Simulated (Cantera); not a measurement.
A Cantera script and what it prints.

```python
import numpy as np
import cantera as ct

gas_names = """
    OH H2O
""".split()
cond_names = """
    Hg(cr) Hg(L) HgO(s)
""".split()


def load(file, names, dense=False):
    # The tables refer to 1 bar. Condensed volumes are neglected.
    table = {s.name: s for s in ct.Species.list_from_file(file)}
    out = []
    for n in names:
        d = dict(table[n].input_data)
        d["thermo"] = dict(d["thermo"], **{"reference-pressure": 1e5})
        if dense:
            d["equation-of-state"] = {"model": "constant-volume", "density": "1e6 g/cm^3"}
        out.append(ct.Species.from_dict(d))
    return out


species = {s.name: s for s in load("nasa_gas.yaml", gas_names) + load("nasa_condensed.yaml", cond_names)}
# Each term lists the table entries of one substance; the one whose range holds T is used.
reactions = {
    'Hg + 2 OH(g) = H2O(g) + HgO':
        [(-1, ['Hg(cr)', 'Hg(L)']), (-2, ['OH']), (1, ['H2O']), (1, ['HgO(s)'])],
}


def pick(names, T):
    return next(species[n] for n in names if species[n].thermo.min_temp <= T <= species[n].thermo.max_temp)


results = []
for label, terms in reactions.items():
    print(label)
    print("     T/K   dH/kJ  dS/(J/K)   dG/kJ   log10 K")
    for T in [448, 548, 648, 748]:
        used = [(nu, pick(names, T)) for nu, names in terms]
        dH = sum(nu * s.thermo.h(T) for nu, s in used) / 1e6
        dS = sum(nu * s.thermo.s(T) for nu, s in used) / 1e3
        dG = dH - T * dS / 1e3
        logK = -dG * 1e6 / (ct.gas_constant * T * np.log(10))
        results.append((label, T, dH, dS, dG, logK, [s.name for _, s in used]))
        print(f"{T:8g} {dH:8.1f} {dS:8.1f} {dG:8.1f} {logK:8.2f}")
```

Output:

```
Hg + 2 OH(g) = H2O(g) + HgO
     T/K   dH/kJ  dS/(J/K)   dG/kJ   log10 K
     448   -412.1   -186.8   -328.5    38.30
     548   -412.1   -186.7   -309.8    29.53
     648   -411.7   -186.0   -291.1    23.47
     748   -411.0   -185.0   -272.6    19.03
```

Standard-state values (1 bar) from the NASA 1993 polynomials, evaluated with Cantera. Condensed species are held in their standard states even where they would react or evaporate.
